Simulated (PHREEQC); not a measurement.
Part of a PHREEQC output (ion-association model, phreeqc.dat) (species under 1e-09 mol/kgw left out):

```
Initial solution 1.

-----------------------------Solution composition------------------------------

	Elements           Molality       Moles

	C(4)              6.200e-05   6.200e-05
	K                 1.100e-03   1.100e-03
	Si                1.100e-05   1.100e-05

----------------------------Description of solution----------------------------

                                       pH  =  10.968      Charge balance
                                       pe  =   4.000
    Specific Conductance (µS/cm,  25°C)  = 274
                        Density (g/cm³)  =   0.99710
                               Volume (L)  =   1.00297
                        Activity of water  =   1.000
                 Ionic strength (mol/kgw)  =   1.152e-03
                       Mass of water (kg)  =   1.000e+00
                 Total alkalinity (eq/kg)  =   1.100e-03
                       Total CO2 (mol/kg)  =   6.200e-05
                       Temperature (°C)  =  25.00
                  Electrical balance (eq)  =  -1.789e-16
 Percent error, 100*(Cat-|An|)/(Cat+|An|)  =  -0.00
                               Iterations  =   8
                                  Total H  = 1.110135e+02
                                  Total O  = 5.550742e+01

----------------------------Distribution of species----------------------------

                                               Log       Log       Log    mole V
   Species          Molality    Activity  Molality  Activity     Gamma  cm³/mol

   OH-             9.762e-04   9.395e-04    -3.010    -3.027    -0.017     -4.11
   H2O             5.551e+01   1.000e+00     1.744    -0.000     0.000     18.07
C(4)          6.200e-05
   CO3-2           5.144e-05   4.426e-05    -4.289    -4.354    -0.065     -5.26
   HCO3-           1.056e-05   1.017e-05    -4.976    -4.993    -0.016     24.69
K             1.100e-03
   K+              1.100e-03   1.059e-03    -2.959    -2.975    -0.017      9.01
Si            1.100e-05
   H3SiO4-         1.021e-05   9.828e-06    -4.991    -5.008    -0.017     27.98
   H4SiO4          7.179e-07   7.181e-07    -6.144    -6.144     0.000     52.08
   H2SiO4-2        7.212e-08   6.205e-08    -7.142    -7.207    -0.065     (0)

------------------------------Saturation indices-------------------------------

  Phase               SI** log IAP   log K(298 K,   1 atm)

  Chalcedony       -2.59     -6.14   -3.55  SiO2
  CO2(g)           -8.14     -9.61   -1.47  CO2
  H2(g)           -29.98    -33.09   -3.10  H2
  H2O(g)           -1.50     -0.00    1.50  H2O
  O2(g)           -23.32    -26.21   -2.89  O2
  Quartz           -2.16     -6.14   -3.98  SiO2
  SiO2(a)          -3.43     -6.14   -2.71  SiO2

**For a gas, SI = log10(fugacity). Fugacity = pressure * phi / 1 atm.
  For ideal gases, phi = 1.
```

Problem. What share of the C does its main species hold, and what mean charge does dissolved C carry?

Solution. CO3-2 holds 83 % of the C; over all its species the charge per C is -1.83.

This is a speciation only: nothing precipitates in the calculation. Species that the database lacks are ignored. Rows of some solids may be left out of the saturation table. The pe isn't typed and stays at its default of 4, so the indices of metals, sulfur and redox gases mean little.
